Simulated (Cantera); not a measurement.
An adiabatic, constant-volume homogeneous reactor starts with 12.8 % C2H4, 18.3 % O2, 68.8 % N2, at 950 K and 100000 Pa.

Cantera simulation using GRI-Mech 3.0 (53 species, 325 reactions); the numbers are that mechanism's predictions, not measurements. GRI-Mech 3.0 was tuned for natural gas; its chemistry of ethylene as a main component is partial and can be far from experiment. Below about 1000 K GRI-Mech 3.0 lacks low-temperature oxidation paths.

Task: Predict: time of steepest temperature rise; temperature at 10.0 s; equilibrium temperature; x(O2) at 10.0 s; x(H2O2) at 10.0 s; x(HCO) at 10.0 s; x(CO) at 10.0 s.

Result: 
| Property | Result |
|---|---|
| time of steepest temperature rise | 1.10 s |
| temperature at 10.0 s | 2701 K |
| equilibrium temperature | 2701 K |
| x(O2) at 10.0 s | 1.93e-5 (gas-phase equilibrium 1.93e-5) |
| x(H2O2) at 10.0 s | 6.27e-9 (gas-phase equilibrium 6.27e-9) |
| x(HCO) at 10.0 s | 8.19e-7 (gas-phase equilibrium 8.19e-7) |
| x(CO) at 10.0 s | 0.196 (gas-phase equilibrium 0.196) |
